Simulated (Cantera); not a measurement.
A Cantera script and what it prints.

```python
import numpy as np
import cantera as ct

gas_names = """
    H HO2 H2 H2O H2O2 O OH O2 O3 Si SiH SiH2 SiH3 SiH4 SiO SiO2 Si2 Si3
""".split()
cond_names = """
    H2O(s) H2O(L) Si(cr) Si(L) SiO2(Lqz) SiO2(hqz) SiO2(L)
""".split()


# ... load() reads the species with a 1 bar reference pressure and builds the phases ...
atoms = {
    'Si2H6': {'Si': 2, 'H': 6},
    'O3': {'O': 3},
    'H2': {'H': 2},
}
top_T = {}  # K; cautious upper limits of use, not melting points


# ... equilibrate(T, P, feed) seeds the gas with the atoms and calls Mixture.equilibrate('TP', solver="vcs", rtol=1e-11, max_steps=5000) ...
results = []
feed = {'Si2H6': 1, 'O3': 1.1, 'H2': 47}  # mol
for P in [5, 26, 140, 710, 3700, 19000, 100000]:
    for T in [598, 698, 798, 898, 998, 1098, 1198, 1298, 1398, 1498, 1598, 1698]:
        mix = equilibrate(T, P, feed)
        results.append((T, P, feed, dict(zip(mix.species_names, mix.species_moles))))

for T, P, feed, n in results:
    print(f"{T:7g} {P:10.4g}  " + (" + ".join(c for c in cond_names if n.get(c, 0) > 1e-12) or "gas only"))
```

Result:

```
    598          5  Si(cr) + SiO2(Lqz)
    698          5  Si(cr) + SiO2(Lqz)
    798          5  Si(cr) + SiO2(Lqz)
    898          5  Si(cr) + SiO2(hqz)
    998          5  Si(cr) + SiO2(hqz)
   1098          5  Si(cr) + SiO2(hqz)
   1198          5  Si(cr) + SiO2(hqz)
   1298          5  SiO2(hqz)
   1398          5  SiO2(hqz)
   1498          5  SiO2(hqz)
   1598          5  SiO2(hqz)
   1698          5  gas only
    598         26  Si(cr) + SiO2(Lqz)
    698         26  Si(cr) + SiO2(Lqz)
    798         26  Si(cr) + SiO2(Lqz)
    898         26  Si(cr) + SiO2(hqz)
    998         26  Si(cr) + SiO2(hqz)
   1098         26  Si(cr) + SiO2(hqz)
   1198         26  Si(cr) + SiO2(hqz)
   1298         26  SiO2(hqz)
   1398         26  SiO2(hqz)
   1498         26  SiO2(hqz)
   1598         26  SiO2(hqz)
   1698         26  SiO2(L)
    598        140  Si(cr) + SiO2(Lqz)
    698        140  Si(cr) + SiO2(Lqz)
    798        140  Si(cr) + SiO2(Lqz)
    898        140  Si(cr) + SiO2(hqz)
    998        140  Si(cr) + SiO2(hqz)
   1098        140  Si(cr) + SiO2(hqz)
   1198        140  Si(cr) + SiO2(hqz)
   1298        140  Si(cr) + SiO2(hqz)
   1398        140  SiO2(hqz)
   1498        140  SiO2(hqz)
   1598        140  SiO2(hqz)
   1698        140  SiO2(L)
    598        710  Si(cr) + SiO2(Lqz)
    698        710  Si(cr) + SiO2(Lqz)
    798        710  Si(cr) + SiO2(Lqz)
    898        710  Si(cr) + SiO2(hqz)
    998        710  Si(cr) + SiO2(hqz)
   1098        710  Si(cr) + SiO2(hqz)
   1198        710  Si(cr) + SiO2(hqz)
   1298        710  Si(cr) + SiO2(hqz)
   1398        710  Si(cr) + SiO2(hqz)
   1498        710  SiO2(hqz)
   1598        710  SiO2(hqz)
   1698        710  SiO2(L)
    598       3700  Si(cr) + SiO2(Lqz)
    698       3700  Si(cr) + SiO2(Lqz)
    798       3700  Si(cr) + SiO2(Lqz)
    898       3700  Si(cr) + SiO2(hqz)
    998       3700  Si(cr) + SiO2(hqz)
   1098       3700  Si(cr) + SiO2(hqz)
   1198       3700  Si(cr) + SiO2(hqz)
   1298       3700  Si(cr) + SiO2(hqz)
   1398       3700  Si(cr) + SiO2(hqz)
   1498       3700  Si(cr) + SiO2(hqz)
   1598       3700  SiO2(hqz)
   1698       3700  SiO2(L)
    598    1.9e+04  Si(cr) + SiO2(Lqz)
    698    1.9e+04  Si(cr) + SiO2(Lqz)
    798    1.9e+04  Si(cr) + SiO2(Lqz)
    898    1.9e+04  Si(cr) + SiO2(hqz)
    998    1.9e+04  Si(cr) + SiO2(hqz)
   1098    1.9e+04  Si(cr) + SiO2(hqz)
   1198    1.9e+04  Si(cr) + SiO2(hqz)
   1298    1.9e+04  Si(cr) + SiO2(hqz)
   1398    1.9e+04  Si(cr) + SiO2(hqz)
   1498    1.9e+04  Si(cr) + SiO2(hqz)
   1598    1.9e+04  SiO2(hqz)
   1698    1.9e+04  SiO2(L)
    598      1e+05  Si(cr) + SiO2(Lqz)
    698      1e+05  Si(cr) + SiO2(Lqz)
    798      1e+05  Si(cr) + SiO2(Lqz)
    898      1e+05  Si(cr) + SiO2(hqz)
    998      1e+05  Si(cr) + SiO2(hqz)
   1098      1e+05  Si(cr) + SiO2(hqz)
   1198      1e+05  Si(cr) + SiO2(hqz)
   1298      1e+05  Si(cr) + SiO2(hqz)
   1398      1e+05  Si(cr) + SiO2(hqz)
   1498      1e+05  Si(cr) + SiO2(hqz)
   1598      1e+05  Si(cr) + SiO2(hqz)
   1698      1e+05  Si(L) + SiO2(L)
```

Cantera equilibrium calculation (NASA polynomials, part measured and part estimated; ideal gas, pure solids and liquids). The feed counts by its element totals alone. Each liquid is taken as pure. Mutual solubility and eutectic melting of coexisting phases are not modelled. The tables hold silica as quartz up to 1696 K and as liquid above; real silica turns to tridymite and cristobalite and melts near 1996 K.
